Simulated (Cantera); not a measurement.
A freely propagating, adiabatic, planar premixed flame of 8.34 % C₂H₄, 19.3 % O₂, 72.4 % N₂, equivalence ratio 1.3, unburnt at 548 K and 770000 Pa; mixture-averaged transport, grid criteria slope 0.08 and curve 0.16, no radiation.

Model: GRI-Mech 3.0 (53 species, 325 reactions), integrated in Cantera. GRI-Mech 3.0 was tuned for natural gas; its chemistry of ethylene as a main component is partial and can be far from experiment. Burning velocities carry a grid error of a few per cent, more on coarse grids.

x: mole fraction of selected species; z is measured from the peak of heat release.

```tsv
z (mm)	T (K)	u (m/s)	x C₂H₄	x O₂	x H₂O	x CH₃	x CH₄	x CO₂
-0.103	548	1.61	0.0833	0.193	1.35e-5	<1e-8	2.35e-7	6.60e-8
-0.0690	549	1.62	0.0832	0.192	0.000129	1.05e-8	2.54e-6	1.10e-6
-0.0517	551	1.63	0.0830	0.192	0.000466	4.27e-8	9.88e-6	5.59e-6
-0.0345	575	1.71	0.0821	0.189	0.00303	3.60e-7	7.49e-5	7.48e-5
-0.0172	?	2.57	0.0707	0.164	0.0251	4.69e-5	0.000804	0.00180
-0.00862	?	3.95	0.0469	0.123	0.0556	0.000575	0.00201	0.00669
0	?	5.45	0.0179	0.0760	0.0878	0.00129	0.00239	0.0154
0.00862	2026	6.46	0.00329	0.0417	0.109	0.00111	0.00131	0.0259
0.0172	2181	6.97	0.000299	0.0221	0.119	0.000471	0.000413	0.0365
0.0345	2282	7.25	7.58e-7	0.00792	0.124	2.45e-5	1.79e-5	0.0531
0.0690	2349	7.41	<1e-8	0.00321	0.124	4.94e-8	3.36e-8	0.0653
0.138	2409	7.57	<1e-8	0.00165	0.126	<1e-8	<1e-8	0.0690
0.276	2454	7.69	<1e-8	0.000754	0.129	<1e-8	<1e-8	0.0703
```

**Question.** Some entries are withheld; supply them.

**Answer.** 
- -0.0172, T (K): 851
- -0.00862, T (K): 1281
- 0, T (K): 1727
